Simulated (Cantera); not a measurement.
A Cantera script and its output.

```python
import numpy as np
import cantera as ct

gas = ct.Solution("gri30.yaml")
gas.TPX = 1548, 500000, {'C2H4': 1, 'O2': 3.66, 'N2': 13.8}
reactor = ct.IdealGasReactor(gas, energy="on", clone=False)
net = ct.ReactorNet([reactor])
net.rtol, net.atol = 1e-08, 1e-16
show = ['C2H4', 'O2', 'CH3', 'NO2', 'C2H']
times = np.geomspace(9e-06, 6, 14)

steps = ct.SolutionArray(gas, extra=["t"])
rows = []
print(f"{'t/s':>10s}{'T/K':>9s}{'P/Pa':>11s}" + "".join(f"{s:>11s}" for s in show))
for t in times:
    while net.time < t:
        t_next = net.step()
        steps.append(gas.state, t=t_next)
    rows.append([np.interp(t, steps.t, y) for y in (steps.T, steps.P, *steps(*show).X.T)])
    print(f"{t:10.3e}{rows[-1][0]:9.1f}{rows[-1][1]:11.4g}" + "".join(f"{x:11.3e}" for x in rows[-1][2:]))
rate = np.gradient(steps.T, steps.t)
print("integrator steps:", len(steps.t))
if steps.T.max() > steps.T[0] + 200:
    print(f"time of steepest temperature rise: {steps.t[rate.argmax()]:.4e} s")
gas.TPX = 1548, 500000, {'C2H4': 1, 'O2': 3.66, 'N2': 13.8}
gas.equilibrate("UV")
print(f"equilibrium (UV): T = {gas.T:.1f} K  " + "  ".join(f"{s} {gas[s].X[0]:.3e}" for s in show))
```

It prints:

```
       t/s      T/K       P/Pa       C2H4         O2        CH3        NO2        C2H
 9.000e-06   2844.2  9.721e+05  5.504e-21  5.302e-02  1.683e-13  3.137e-07  4.374e-17
 2.525e-05   3089.6  1.039e+06  4.251e-22  4.659e-02  9.494e-14  4.469e-06  6.780e-18
 7.083e-05   3076.6  1.033e+06  4.398e-22  4.264e-02  9.543e-14  1.166e-05  6.331e-18
 1.987e-04   3067.6   1.03e+06  4.508e-22  4.003e-02  9.581e-14  1.610e-05  6.037e-18
 5.575e-04   3066.8   1.03e+06  4.518e-22  3.979e-02  9.585e-14  1.649e-05  6.011e-18
 1.564e-03   3066.7   1.03e+06  4.518e-22  3.979e-02  9.585e-14  1.649e-05  6.011e-18
 4.387e-03   3066.7   1.03e+06  4.518e-22  3.979e-02  9.585e-14  1.649e-05  6.011e-18
 1.231e-02   3066.7   1.03e+06  4.518e-22  3.979e-02  9.585e-14  1.649e-05  6.011e-18
 3.453e-02   3066.7   1.03e+06  4.518e-22  3.979e-02  9.585e-14  1.649e-05  6.011e-18
 9.687e-02   3066.7   1.03e+06  4.518e-22  3.979e-02  9.585e-14  1.649e-05  6.011e-18
 2.718e-01   3066.7   1.03e+06  4.518e-22  3.979e-02  9.585e-14  1.649e-05  6.011e-18
 7.624e-01   3066.7   1.03e+06  4.518e-22  3.979e-02  9.585e-14  1.649e-05  6.011e-18
 2.139e+00   3066.7   1.03e+06  4.518e-22  3.979e-02  9.585e-14  1.649e-05  6.011e-18
 6.000e+00   3066.7   1.03e+06  4.518e-22  3.979e-02  9.585e-14  1.649e-05  6.011e-18
integrator steps: 1684
time of steepest temperature rise: 7.0185e-06 s
equilibrium (UV): T = 3066.7 K  C2H4 5.095e-22  O2 3.979e-02  CH3 1.294e-13  NO2 1.649e-05  C2H 6.296e-18
```

Cantera simulation using GRI-Mech 3.0 (53 species, 325 reactions); the numbers are that mechanism's predictions, not measurements. GRI-Mech 3.0 was tuned for natural gas; its chemistry of ethylene as a main component is partial and can be far from experiment. Above 3000 K some thermodynamic fits are extrapolated.
